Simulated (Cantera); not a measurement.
Input (Python, Cantera) and output of one run.

```python
import numpy as np
import cantera as ct

gas_names = """
    N2 NO2
""".split()
cond_names = """
    NbO(s) NbO(L) Nb(cr) Nb(L)
""".split()


# ... load() reads the species with a 1 bar reference pressure and builds the phases ...
species = {s.name: s for s in load("nasa_gas.yaml", gas_names) + load("nasa_condensed.yaml", cond_names)}
# Each term lists the table entries of one substance; the one whose range holds T is used.
reactions = {
    '4 NbO + N2(g) = 4 Nb + 2 NO2(g)':
        [(-4, ['NbO(s)', 'NbO(L)']), (-1, ['N2']), (4, ['Nb(cr)', 'Nb(L)']), (2, ['NO2'])],
}


def pick(names, T):
    return next(species[n] for n in names if species[n].thermo.min_temp <= T <= species[n].thermo.max_temp)


results = []
for label, terms in reactions.items():
    print(label)
    print("     T/K   dH/kJ  dS/(J/K)   dG/kJ   log10 K")
    for T in [1398, 1423, 1448, 1473, 1498, 1523, 1548]:
        used = [(nu, pick(names, T)) for nu, names in terms]
        dH = sum(nu * s.thermo.h(T) for nu, s in used) / 1e6
        dS = sum(nu * s.thermo.s(T) for nu, s in used) / 1e3
        dG = dH - T * dS / 1e3
        logK = -dG * 1e6 / (ct.gas_constant * T * np.log(10))
        results.append((label, T, dH, dS, dG, logK, [s.name for _, s in used]))
        print(f"{T:8g} {dH:8.1f} {dS:8.1f} {dG:8.1f} {logK:8.2f}")
```

Result:

```
4 NbO + N2(g) = 4 Nb + 2 NO2(g)
     T/K   dH/kJ  dS/(J/K)   dG/kJ   log10 K
    1398   1723.1    217.1   1419.6   -53.04
    1423   1722.5    216.6   1414.2   -51.91
    1448   1721.8    216.2   1408.8   -50.82
    1473   1721.2    215.8   1403.4   -49.76
    1498   1720.5    215.3   1398.0   -48.75
    1523   1719.9    214.9   1392.6   -47.76
    1548   1719.2    214.4   1387.2   -46.81
```

Cantera with NASA thermochemical tables; ideal gases at 1 bar, condensed phases pure. NbO: taken at fixed stoichiometry. Condensed species are held in their standard states even where they would react or evaporate.
